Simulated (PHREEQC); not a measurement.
**Alkaline etch or developer (model solution)**

Solution (25 °C): 0.21 mol NaOH, 0.00033 mol NaAlO2 and 9.5e-05 mol Na2CO3 per kg of water. Closed to the air; pH follows from the charge balance.

Equilibrium calculation in PHREEQC: ion-association model, wateq4f.dat.

### Question
Give the saturation index SI = log(IAP/K) of Natron (Na2CO3:10H2O), Boehmite (AlOOH), Gibbsite (Al(OH)3), Al(OH)3(a) (Al(OH)3), before anything precipitates. Which could form?

### Answer
Natron -5.21; Boehmite -2.71; Gibbsite -2.23; Al(OH)3(a) -4.92. All of them are undersaturated. (pH 13.17.)

A positive SI says that a solid can form, not how fast.
